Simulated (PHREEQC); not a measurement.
Na2SO4 is added in steps, without added water, to 1 kg of water holding 0.062 mol NaBr, 0.0083 mol SrCl2, 0.00059 mol NaI and 0.00037 mol KHF2, at 20 °C. O2 is buffered at 0.21 atm. The system is closed to CO2. Solids allowed: Celestite, SrF2, Halite, Mirabilite. Others were left out.

Base run: PHREEQC, ion-association model, wateq4f.dat. Each further column changes one thing. The table gives NaSO4- (mol/kgw).

| Na2SO4 added (mol) | base | KHF2 replaced by LiF at the same molality | diluted 100-fold with water | NaI left out | no solid may form |
|---|---|---|---|---|---|
| 0 | 0 | 0 | 0 | 0 | 0 |
| 0.002906 | 3.34e-5 | 3.34e-5 | 5.91e-5 | 3.31e-5 | 0.000270 |
| 0.005812 | 6.75e-5 | 6.76e-5 | 0.000195 | 6.69e-5 | 0.000577 |
| 0.008719 | 0.000200 | 0.000201 | 0.000390 | 0.000199 | 0.000917 |
| 0.01162 | 0.000517 | 0.000521 | 0.000632 | 0.000515 | 0.00129 |
| 0.01453 | 0.000918 | 0.000925 | 0.000916 | 0.000914 | 0.00169 |
| 0.01647 | 0.00121 | 0.00121 | 0.00113 | 0.00120 | 0.00197 |
| 0.01937 | 0.00166 | 0.00167 | 0.00147 | 0.00166 | 0.00241 |
| 0.02228 | 0.00214 | 0.00215 | 0.00184 | 0.00213 | 0.00288 |
| 0.02519 | 0.00264 | 0.00266 | 0.00225 | 0.00263 | 0.00336 |
| 0.02809 | 0.00316 | 0.00318 | 0.00268 | 0.00315 | 0.00387 |
| 0.031 | 0.00370 | 0.00372 | 0.00313 | 0.00369 | 0.00440 |

 In at least one series the solution becomes supersaturated in solids that the run did not let form, among them Celestite.
